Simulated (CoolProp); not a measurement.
The fluid at 382.37 K and 0.136 MPa flows at 0.26 m/s in a round tube of 100 mm bore and 45 µm roughness, fully developed (64/Re and Nu = 3.66 if laminar; Colebrook and Gnielinski if turbulent). The same conditions are run with several fluids, on thermodynamics alone (safety and materials aside).

The numbers come from the reference Helmholtz-energy equation of state of each fluid (sulfur hexafluoride: Guder 2009; n-butane: Bücker 2006; R125: Lemmon 2005; R404A: Lemmon 2003; R1234ze(E): Thol 2016) in CoolProp. Blends and air are pseudo-pure fits.

Problem. Rank sulfur hexafluoride, n-butane, R125, R404A, R1234ze(E) by Reynolds number, highest first.

Solution. sulfur hexafluoride (8620), R125 (8210), R1234ze(E) (8120), R404A (7080), n-butane (6940)

| fluid | Darcy friction factor | pressure drop (Pa/m) | heat-transfer coefficient (W/(m² K)) | mass flow (kg/h) |
|---|---|---|---|---|
| sulfur hexafluoride | 0.0328 | 0.0697 | 5.33 | 46.2 |
| n-butane | 0.0347 | 0.0297 | 5.92 | 18.6 |
| R125 | 0.0332 | 0.0581 | 5.33 | 38.1 |
| R404A | 0.0345 | 0.0491 | 4.65 | 31.0 |
| R1234ze(E) | 0.0333 | 0.0556 | 5.45 | 36.3 |

Transport values come from each fluid's own correlations; those of R1234ze(E) are estimates that may be off by 10 % or more.
